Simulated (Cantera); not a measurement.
Predominance diagram of Fe at 1000 K against the partial pressures of O2 and H2O (log10, bar). Cantera with NASA thermochemical tables; ideal gases at 1 bar, condensed phases pure. Candidates: Fe(α), FeO(s), Fe(OH)2(s), Fe(OH)3(s), Fe2O3(s), Fe3O4(s). Only these pure phases compete in this equilibrium. FeO: taken at fixed stoichiometry.

```
log p(H2O) \ log p(O2)
        columns: -27, -25.8, -24.5, -23.3, -22.1, -20.9, -19.6, -18.4, -17.2, -16, -14.7, -13.5, -12.3, -11, -9.8, -8.6, -7.4, -6.1, -4.9, -3.7, -2.5, -1.2, 0
      0  A A A A B C C C D D D D D D E E E E E E E E E
   -2.4  A B B B B C C C D D D D D D E E E E E E E E E
   -4.9  B B B B B C C C D D D D D D E E E E E E E E E
   -7.3  B B B B B C C C D D D D D D E E E E E E E E E
   -9.8  B B B B B C C C D D D D D D E E E E E E E E E
  -12.2  B B B B B C C C D D D D D D E E E E E E E E E
  -14.7  B B B B B C C C D D D D D D E E E E E E E E E
  -17.1  B B B B B C C C D D D D D D E E E E E E E E E
  -19.6  B B B B B C C C D D D D D D E E E E E E E E E
    -22  B B B B B C C C D D D D D D E E E E E E E E E
```

A: out of reach (another gas would pass 10 bar, or a non-metal would condense); B: Fe(α); C: FeO(s); D: Fe3O4(s); E: Fe2O3(s).
